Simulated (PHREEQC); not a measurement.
PHREEQC input (ion-association model, phreeqc.dat):

```
SOLUTION 1
  temp 25
  units mmol/kgw
  pH 7 charge
  B 4.6
  F 18.4
  Cu(2) 2.3
  Cl 46.47
  K 46
  C(4) 1 CO2(g) -3.4
END
```

Output (species under 1e-10 mol/kgw left out):

```
Initial solution 1.

-----------------------------Solution composition------------------------------

	Elements           Molality       Moles

	B                 4.600e-03   4.600e-03
	C(4)              1.339e-05   1.339e-05  Equilibrium with CO2(g)
	Cl                4.647e-02   4.647e-02
	Cu(2)             2.300e-03   2.300e-03
	F                 1.840e-02   1.840e-02
	K                 4.600e-02   4.600e-02

----------------------------Description of solution----------------------------

                                       pH  =   2.910      Charge balance
                                       pe  =   4.000
    Specific Conductance (µS/cm,  25°C)  = 6705
                        Density (g/cm³)  =   0.99981
                               Volume (L)  =   1.00425
                        Activity of water  =   0.998
                 Ionic strength (mol/kgw)  =   5.402e-02
                       Mass of water (kg)  =   1.000e+00
                 Total alkalinity (eq/kg)  =  -1.427e-02
                       Total CO2 (mol/kg)  =   1.339e-05
                       Temperature (°C)  =  25.00
                  Electrical balance (eq)  =   1.207e-14
 Percent error, 100*(Cat-|An|)/(Cat+|An|)  =   0.00
                               Iterations  =   8
                                  Total H  = 1.110207e+02
                                  Total O  = 5.551014e+01

----------------------------Distribution of species----------------------------

                                               Log       Log       Log    mole V
   Species          Molality    Activity  Molality  Activity     Gamma  cm³/mol

   H+              1.445e-03   1.229e-03    -2.840    -2.910    -0.070      0.00
   H2O             5.551e+01   9.982e-01     1.744    -0.001     0.000     18.07
B             4.600e-03
   BF4-            2.993e-03   2.445e-03    -2.524    -2.612    -0.088     (0)
   H3BO3           1.057e-03   1.070e-03    -2.976    -2.971     0.005     39.23
   BF3OH-          3.748e-04   3.061e-04    -3.426    -3.514    -0.088     (0)
   BF2(OH)2-       1.744e-04   1.424e-04    -3.759    -3.846    -0.088     (0)
   BF(OH)3-        8.300e-07   6.779e-07    -6.081    -6.169    -0.088     (0)
   H2BO3-          6.131e-10   5.007e-10    -9.212    -9.300    -0.088     (0)
C(4)          1.339e-05
   CO2             1.338e-05   1.355e-05    -4.874    -4.868     0.005     34.43
   HCO3-           5.935e-09   4.892e-09    -8.227    -8.311    -0.084     25.00
   CuHCO3+         3.033e-09   2.477e-09    -8.518    -8.606    -0.088     (0)
Cl            4.647e-02
   Cl-             4.634e-02   3.750e-02    -1.334    -1.426    -0.092     18.26
   CuCl+           1.257e-04   1.020e-04    -3.901    -3.991    -0.091      0.84
   CuCl2           2.029e-06   2.054e-06    -5.693    -5.687     0.005     31.02
   CuCl3-          3.369e-10   2.733e-10    -9.473    -9.563    -0.091     (0)
Cu(2)         2.300e-03
   Cu+2            2.136e-03   1.010e-03    -2.670    -2.996    -0.325    -26.10
   CuCl+           1.257e-04   1.020e-04    -3.901    -3.991    -0.091      0.84
   CuF+            3.583e-05   2.927e-05    -4.446    -4.534    -0.088     (0)
   CuCl2           2.029e-06   2.054e-06    -5.693    -5.687     0.005     31.02
   CuOH+           1.011e-08   8.203e-09    -7.995    -8.086    -0.091     (0)
   CuHCO3+         3.033e-09   2.477e-09    -8.518    -8.606    -0.088     (0)
   CuCl3-          3.369e-10   2.733e-10    -9.473    -9.563    -0.091     (0)
F             1.840e-02
   BF4-            2.993e-03   2.445e-03    -2.524    -2.612    -0.088     (0)
   HF              2.899e-03   2.935e-03    -2.538    -2.532     0.005     12.50
   F-              1.974e-03   1.592e-03    -2.705    -2.798    -0.094     -1.13
   BF3OH-          3.748e-04   3.061e-04    -3.426    -3.514    -0.088     (0)
   BF2(OH)2-       1.744e-04   1.424e-04    -3.759    -3.846    -0.088     (0)
   CuF+            3.583e-05   2.927e-05    -4.446    -4.534    -0.088     (0)
   HF2-            2.195e-05   1.792e-05    -4.659    -4.747    -0.088     22.25
   BF(OH)3-        8.300e-07   6.779e-07    -6.081    -6.169    -0.088     (0)
K             4.600e-02
   K+              4.600e-02   3.716e-02    -1.337    -1.430    -0.093      9.18

------------------------------Saturation indices-------------------------------

  Phase               SI** log IAP   log K(298 K,   1 atm)

  CO2(g)           -3.40     -4.87   -1.47  CO2	 Pressure   0.0 atm, phi 1.000
  H2(g)           -13.87    -16.97   -3.10  H2
  H2O(g)           -1.50     -0.00    1.50  H2O
  O2(g)           -55.55    -58.44   -2.89  O2
  Sylvite          -3.76     -2.86    0.90  KCl

**For a gas, SI = log10(fugacity). Fugacity = pressure * phi / 1 atm.
  For ideal gases, phi = 1.
```

This is a speciation only: nothing precipitates in the calculation. Real BF4- forms and hydrolyses slowly; the run takes it at equilibrium. Rows of some solids may be left out of the saturation table. The pe isn't typed and stays at its default of 4, so the indices of metals, sulfur and redox gases mean little. The printed conductance leaves out ions that have no diffusion coefficient in the database.
